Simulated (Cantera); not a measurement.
# Equilibrium for silicon carbide growth: CH3SiH3 + C2H4 + H2

Input: 1 mol CH3SiH3, 0.016 mol C2H4, a varied amount of H2, at 15.0 mbar.

These are equilibrium values from Cantera (NASA tables, ideal gas, pure condensed phases), not measurements of a reactor. Candidate condensed phases: C, C6H6, C7H8, C8H18, Si, SiC; 87 gas species. The feed counts by its element totals alone. Kinetics and transport are ignored.

Question: Map the stable condensed phases over T = 1025, 1075, 1125, 1175, 1225, 1275, 1325, 1375, 1425, 1475, 1525, 1575 K and n(H2) in mol = 2.6, 4.1, 6.2, 9.5, 15, 22, 34, 53, 81, 120.

Answer: 
```
T in K \ n(H2) in mol
         2.6 4.1 6.2 9.5  15  22  34  53  81 120
   1575    A   A   A   A   A   A   A   A   A   A
   1525    A   A   A   A   A   A   A   A   A   A
   1475    A   A   A   A   A   A   A   A   A   A
   1425    A   A   A   A   A   A   A   A   A   A
   1375    A   A   A   A   A   A   A   A   A   A
   1325    A   A   A   A   A   A   A   A   A   A
   1275    A   A   A   A   A   A   A   A   A   A
   1225    A   A   A   A   A   A   A   A   A   A
   1175    A   A   A   A   A   A   A   A   A   B
   1125    A   A   A   A   A   A   A   A   B   B
   1075    A   A   A   A   A   A   A   B   B   B
   1025    A   A   A   A   A   A   B   B   B   B
```
A: C + SiC; B: SiC.
